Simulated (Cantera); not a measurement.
**Adiabatic ignition**

An adiabatic, constant-volume homogeneous reactor starts with 3.59 % CH4, 0.574 % H2, 20.2 % O2, 75.7 % N2, equivalence ratio 0.37, at 975 K and 825 Torr.

Cantera simulation using GRI-Mech 3.0 (53 species, 325 reactions); the numbers are that mechanism's predictions, not measurements. Below about 1000 K GRI-Mech 3.0 lacks low-temperature oxidation paths.

```
t (s)     T (K)  P (bar)   x CH4     x H2   x O2    x H2O2  x C2H2    x CH2O       x O
--------  -----  -------  ------  -------  -----  --------  ------  --------  --------
9.00e-6     975     1.10  0.0359  0.00574  0.202    <1e-12  <1e-12    <1e-12    <1e-12
4.18e-5     975     1.10  0.0359  0.00574  0.202    <1e-12  <1e-12    <1e-12    <1e-12
0.000194    975     1.10  0.0359  0.00574  0.202  1.15e-12  <1e-12  8.45e-12  1.40e-12
0.000900    975     1.10  0.0359  0.00574  0.202  2.68e-11  <1e-12  1.92e-10  3.99e-12
0.00418     975     1.10  0.0359  0.00574  0.202  7.86e-10  <1e-12   4.97e-9  2.04e-11
0.0194      975     1.10  0.0359  0.00574  0.202   8.73e-8  <1e-12   8.97e-7   1.07e-9
0.0900     2028     2.28  <1e-12  5.12e-5  0.127   8.42e-8  <1e-12    <1e-12  0.000196
0.418      2025     2.28  <1e-12  5.01e-5  0.126   8.31e-8  <1e-12    <1e-12  0.000191
1.94       2016     2.27  <1e-12  4.73e-5  0.125   8.00e-8  <1e-12    <1e-12  0.000178
9.00       2011     2.26  <1e-12  4.59e-5  0.124   7.85e-8  <1e-12    <1e-12  0.000172
```
x: mole fraction; the columns are a selection and need not sum to one.

| Quantity | Value |
|---|---|
| time of steepest temperature rise | 82.1 ms |
| temperature at 9.00 s | 2011 K |
| equilibrium temperature | 2011 K |
| x(CH4) at 9.00 s | <1e-12 (gas-phase equilibrium <1e-12) |
| x(H2) at 9.00 s | 4.59e-5 (gas-phase equilibrium 4.59e-5) |
| x(O2) at 9.00 s | 0.124 (gas-phase equilibrium 0.124) |
